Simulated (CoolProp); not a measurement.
A single-stage vapour-compression cycle with isopentane: evaporating at 308.15 K (dew point), condensing at 341.15 K (bubble point), superheat 2 K, subcooling 5 K, compressor efficiency 0.8, no pressure losses. Each further row changes one setting.

Computed with CoolProp (reference Helmholtz-energy equation of state, Lemmon 2006). It is a short technical equation, of lower accuracy than the large ones.

| case | cooling COP | pressure ratio | discharge temperature (K) | refrigerating effect (kJ/kg) | volumetric capacity (kJ/m³) |
|---|---|---|---|---|---|
| as stated | 6.67 | 2.62 | 341.1 | 274 | 1040 |
| evaporating temperature 313.15 K | (withheld) | 2.23 | 341.1 | (withheld) | (withheld) |
| condensing temperature 336.15 K | (withheld) | (withheld) | 336.2 | 286 | 1090 |
| subcooling 10 K | (withheld) | 2.62 | 341.1 | 286 | 1090 |
| superheat 12 K | 6.80 | 2.62 | 347.7 | 292 | (withheld) |
| compressor efficiency 0.7 | 5.84 | 2.62 | 341.1 | 274 | 1040 |

Question: What belongs in the gaps?

Answer: 
- evaporating temperature 313.15 K, cooling COP: 8.17
- evaporating temperature 313.15 K, refrigerating effect (kJ/kg): 281
- evaporating temperature 313.15 K, volumetric capacity (kJ/m³): 1240
- condensing temperature 336.15 K, cooling COP: 8.07
- condensing temperature 336.15 K, pressure ratio: 2.30
- subcooling 10 K, cooling COP: 6.97
- superheat 12 K, volumetric capacity (kJ/m³): 1070

The compression ends wet for: as stated; evaporating temperature 313.15 K; condensing temperature 336.15 K; subcooling 10 K; compressor efficiency 0.7.
